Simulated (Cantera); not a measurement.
Input (Python, Cantera) and output of one run.

```python
import numpy as np
import cantera as ct

gas_names = """
    ZrO2 O3
""".split()
cond_names = """
    Zr(a) Zr(b) Zr(L)
""".split()


# ... load() reads the species with a 1 bar reference pressure and builds the phases ...
species = {s.name: s for s in load("nasa_gas.yaml", gas_names) + load("nasa_condensed.yaml", cond_names)}
# Each term lists the table entries of one substance; the one whose range holds T is used.
reactions = {
    '3 ZrO2(g) = 3 Zr + 2 O3(g)':
        [(-3, ['ZrO2']), (3, ['Zr(a)', 'Zr(b)', 'Zr(L)']), (2, ['O3'])],
}


def pick(names, T):
    return next(species[n] for n in names if species[n].thermo.min_temp <= T <= species[n].thermo.max_temp)


results = []
for label, terms in reactions.items():
    print(label)
    print("     T/K   dH/kJ  dS/(J/K)   dG/kJ   log10 K")
    for T in [1048, 1098, 1148, 1198, 1248]:
        used = [(nu, pick(names, T)) for nu, names in terms]
        dH = sum(nu * s.thermo.h(T) for nu, s in used) / 1e6
        dS = sum(nu * s.thermo.s(T) for nu, s in used) / 1e3
        dG = dH - T * dS / 1e3
        logK = -dG * 1e6 / (ct.gas_constant * T * np.log(10))
        results.append((label, T, dH, dS, dG, logK, [s.name for _, s in used]))
        print(f"{T:8g} {dH:8.1f} {dS:8.1f} {dG:8.1f} {logK:8.2f}")
```

Result:

```
3 ZrO2(g) = 3 Zr + 2 O3(g)
     T/K   dH/kJ  dS/(J/K)   dG/kJ   log10 K
    1048   1161.2   -197.6   1368.3   -68.20
    1098   1163.1   -195.8   1378.1   -65.56
    1148   1176.9   -183.6   1387.7   -63.14
    1198   1178.2   -182.5   1396.9   -60.90
    1248   1179.6   -181.4   1406.0   -58.84
```

Source: NASA polynomial tables (part measured, part estimated), evaluated in Cantera. Condensed species are held in their standard states even where they would react or evaporate.
